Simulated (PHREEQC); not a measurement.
Solution (25 °C): 0.18 mol/kgw TMAH, 4.4e-05 mol/kgw K2SiO3 and 2.4e-05 mol/kgw K2CO3. Closed to the air; pH follows from the charge balance.

The numbers come from PHREEQC with the ion-association model, phreeqc.dat.

Q: Give the saturation index SI = log(IAP/K) of Quartz (SiO2), SiO2(a) (SiO2), before anything precipitates. Which could form?

A: Quartz -4.26; SiO2(a) -5.53. All of them are undersaturated. (pH 13.11.)

(CH3)4N+ isn't in the database: it is added as a free cation with an ion size of 4 Å.
